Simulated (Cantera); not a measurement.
Titanium nitride, carbide and oxide coatings: Ti(NMe₂)₄ + H₂

Charge: 1 mol Ti(NMe₂)₄, 1.6 mol H₂.

Cantera equilibrium calculation (NASA polynomials, part measured and part estimated; ideal gas, pure solids and liquids). Candidate condensed phases: C, C₆H₆, C₇H₈, C₈H₁₈, Ti, TiC, TiN; 93 gas species. The feed counts by its element totals alone. TiN, TiC: taken at fixed stoichiometry. Condensed phases not in the tables: solid solutions among these carbides, nitrides and lower oxides. Equilibrium is a limit: real reactors are often held back by kinetics, nucleation or transport.

Stable condensed phases:

```
T in °C \ P in Pa
             10     28     77    220    600   1700   4600  13000  36000 100000
   1675       A      A      A      A      A      A      A      A      A      A
   1575       A      A      A      A      A      A      A      A      A      A
   1475       A      A      A      A      A      A      A      A      A      A
   1375       A      A      A      A      A      A      A      A      A      B
   1275       A      A      A      A      A      A      A      A      B      B
   1175       A      A      A      A      A      A      B      B      B      B
   1075       A      A      A      A      B      B      B      B      B      B
    975       A      A      B      B      B      B      B      B      B      B
    875       B      B      B      B      B      B      B      B      B      B
```

A: C + TiC; B: C + TiN.
